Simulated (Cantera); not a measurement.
An isothermal, constant-pressure homogeneous reactor starts with 1.76 % C₂H₄, 0.235 % O₂, 98.0 % N₂, equivalence ratio 22, at 1250 K and 8250 Torr.

Detailed kinetics in Cantera: GRI-Mech 3.0 (53 species, 325 reactions). GRI-Mech 3.0 was tuned for natural gas; its chemistry of ethylene as a main component is partial and can be far from experiment. GRI-Mech 3.0 stops at C3 and has no aromatics, soot or wall deposition, so with more carbon than oxygen in the feed, carbon stays in small species such as C2H2 where larger ones or solid carbon would form.

One state of this run: x C₂H₄ = 0.00273; x O₂ = <1e-12; x N₂O = <1e-12; x H₂O = 0.000493; x CH₄ = 0.00757; x O = <1e-12; x CH₃ = 3.11e-7. x: mole fraction; the columns are a selection and need not sum to one.

### Question
Which value of t (s) does it belong to?
A) 0.00687
B) 0.000700
C) 200
D) 2.08

### Answer
C, 200
